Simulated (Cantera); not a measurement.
Standard-state values (1 bar) from the NASA 1993 polynomials, evaluated with Cantera. Values are per mole of reaction as written; species without (g) are pure solids or liquids, kept so even where they would boil at 1 bar.

2 FeCl₂ + Cl₂(g) → 2 FeCl₃(g), with ΔH° = 177.4 kJ and ΔS° = 229.3 J/K at 300 K.

Q: How far is the shortcut ΔG° ≈ ΔH°(300 K) − T·ΔS°(300 K) from the full temperature-dependent value at 350, 425, 500, 575, 650, 725, 800, 875, 950, 1025, 1100 K?

A: 
```tsv
T (K)	shortcut (kJ)	full (kJ)	difference (kJ)	difference in log10 K	condensed phases
350	97.1	97.3	-0.1	0.02	FeCl₂(s)
425	79.9	80.7	-0.8	0.09	FeCl₂(s)
500	62.8	64.6	-1.9	0.19	FeCl₂(s)
575	45.6	48.9	-3.4	0.31	FeCl₂(s)
650	28.4	33.7	-5.3	0.43	FeCl₂(s)
725	11.2	18.7	-7.5	0.54	FeCl₂(s)
800	-6.0	4.1	-10.1	0.66	FeCl₂(s)
875	-23.2	-10.2	-13.0	0.78	FeCl₂(s)
950	-40.4	-24.2	-16.2	0.89	FeCl₂(s)
1025	-57.6	-31.1	-26.5	1.35	FeCl₂(l)
1100	-74.8	-37.6	-37.2	1.77	FeCl₂(l)
```
The shortcut ignores heat capacities and the phase changes listed.
